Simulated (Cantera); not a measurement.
## Silicon oxide and oxynitride deposition: Si₂H₆ + CO₂

Feed: 1 mol Si₂H₆, a varied amount of CO₂, at 0.00170 bar.

Cantera equilibrium calculation (NASA polynomials, part measured and part estimated; ideal gas, pure solids and liquids). Candidate condensed phases: C, C₆H₆, C₇H₈, C₈H₁₈, H₂O, Si, SiC, SiO₂; 123 gas species. The feed counts by its element totals alone. Mutual solubility and eutectic melting of coexisting phases are not modelled. The tables hold silica as quartz up to 1696 K and as liquid above; real silica turns to tridymite and cristobalite and melts near 1996 K. Rates play no part.

**Question.** Map the stable condensed phases over T = 402, 477, 552, 627, 702, 777, 852, 927, 1002, 1077 °C and n(CO₂) in mol = 2.1, 3, 4.3, 6.2, 8.8, 13, 18, 26.

**Answer.** 
```
T in °C \ n(CO₂) in mol
         2.1   3 4.3 6.2 8.8  13  18  26
   1077    A   A   B   B   B   B   B   B
   1002    C   D   B   B   B   B   B   B
    927    D   D   B   B   B   B   B   B
    852    D   D   B   B   B   B   B   B
    777    D   D   B   B   B   B   B   B
    702    D   D   B   B   B   B   B   B
    627    D   D   B   B   B   B   B   B
    552    D   D   B   B   B   B   B   B
    477    D   D   D   B   B   B   B   B
    402    D   D   D   D   D   D   D   B
```
A: SiC + SiO₂; B: SiO₂; C: C + SiC + SiO₂; D: C + SiO₂.
